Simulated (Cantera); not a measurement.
Input: 1 mol Cu, 0.31 mol NH3, 71 mol CO, held at 15000 Pa.

These are equilibrium values from Cantera (NASA tables, ideal gas, pure condensed phases), not measurements of a reactor. Candidate condensed phases: C, C6H6, C7H8, C8H18, Cu, CuO, Cu(OH)2, Cu2O, H2O; 139 gas species. Rates play no part.

log p: log10 of the partial pressure in bar; n: condensed amount in mol.

| T (K) | log p CO | log p Cu | log p H2 | log p N2 | log p CO2 | n C(graphite) | n Cu(l) |
|---|---|---|---|---|---|---|---|
| 1423 | -0.83 | -5.68 | -3.01 | -3.49 | -4.52 | 0.0144 | 0.999 |
| 1473 | -0.83 | -5.29 | -3.01 | -3.49 | -4.73 | 0.00883 | 0.998 |
| 1523 | -0.83 | -4.92 | -3.01 | -3.49 | -4.92 | 0 | 0.994 |
| 1573 | -0.83 | -4.58 | -3.01 | -3.49 | -5.10 | 0 | 0.987 |
| 1623 | -0.83 | -4.26 | -3.01 | -3.49 | -5.27 | 0 | 0.973 |
| 1673 | -0.83 | -3.95 | -3.01 | -3.49 | -5.43 | 0 | 0.947 |
| 1723 | -0.83 | -3.67 | -3.01 | -3.49 | -5.57 | 0 | 0.898 |
| 1773 | -0.83 | -3.40 | -3.02 | -3.49 | -5.60 | 0 | ___ |
| 1823 | -0.83 | -3.15 | -3.02 | -3.49 | -5.62 | 0 | ___ |
| 1873 | -0.83 | -2.91 | -3.02 | -3.49 | -5.63 | 0 | ___ |

Task: Fill in the missing entries.

Result: 
- 1773, n Cu(l): 0.811
- 1823, n Cu(l): 0.661
- 1873, n Cu(l): 0.411
